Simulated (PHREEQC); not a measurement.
**Spent oxide etchant**

Dissolve 0.036 mol/kgw NH4HF2, 0.0078 mol/kgw H2SiF6, 0.0029 mol/kgw HBF4 and 0.12 mol/kgw HCl at 25 °C. Closed to the air; pH follows from the charge balance.

Computed with PHREEQC (ion-association model, phreeqc.dat).

### Question
Give the saturation index SI = log(IAP/K) of Chalcedony (SiO2), Quartz (SiO2), before anything precipitates. Which could form?

### Answer
Chalcedony -5.51; Quartz -5.08. All of them are undersaturated. (pH 1.08.)

SiF6-2 is the database's only silicon fluoride. Real BF4- forms and hydrolyses slowly; the run takes it at equilibrium.
